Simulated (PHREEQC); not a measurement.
## Brine (model solution)

A solution holds 2.4 mol Na2CO3 per kg of water, at 25 °C. Closed to the air; pH follows from the charge balance.

All values are PHREEQC results (Pitzer model, pitzer.dat), not measurements.

Give the saturation index SI = log(IAP/K) of Nahcolite (NaHCO3), Natron (Na2CO3:10H2O), Trona (Na3H(CO3)2:2H2O), before anything precipitates. Which could form?

Nahcolite -2.04; Natron -0.08; Trona -1.99. All of them are undersaturated. (pH 11.95.)

In brines, pH and single-ion activities rest on the MacInnes convention.
